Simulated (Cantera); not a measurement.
A closed system holds: 1 mol c-C4F8, 0.77 mol H2, held at 3250 °C and 14.0 Pa.

Method: chemical equilibrium by Gibbs-energy minimisation in Cantera with the NASA 1993 tables (ideal gas, pure condensed phases). Candidate condensed phases: C, C6H6, C7H8, C8H18; 95 gas species. The feed counts by its element totals alone. Equilibrium is a limit: real reactors are often held back by kinetics, nucleation or transport.

Base state: F 0.592, C 0.287, H 0.113, C2 0.00373, CF 0.00197, HF 0.00174, C3 0.000383 (mole fractions); condensed: gas only.

Q: What changes in the equilibrium state with this change: temperature from 3250 °C to 1225 °C?

A: 
```csv
species,before,after
CF4,<1e-9,0.509
HF,0.00174,0.487
CF2,3.76e-7,0.00250
F,0.592,0.00125
C,0.287,<1e-9
H,0.113,2.22e-8
C2,0.00373,<1e-9
C3,0.000383,<1e-9
CF3,<1e-9,0.000170
"C(graphite), mol",0,2.38
```
Gases not in the tables: C2F6 and larger saturated fluorocarbons.

Q: What changes in the equilibrium state with this change: c-C4F8 replaced by CHF3?

A: 
```json
[
 {"species": "F", "before": "0.592", "after": "0.456"},
 {"species": "H", "before": "0.113", "after": "0.386"},
 {"species": "C", "before": "0.287", "after": "0.151"},
 {"species": "H2", "before": "4.61e-6", "after": "5.40e-5"},
 {"species": "C3", "before": "0.000383", "after": "5.55e-5"},
 {"species": "C2", "before": "0.00373", "after": "0.00103"},
 {"species": "HF", "before": "0.00174", "after": "0.00459"},
 {"species": "CF", "before": "0.00197", "after": "0.000796"}
]
```
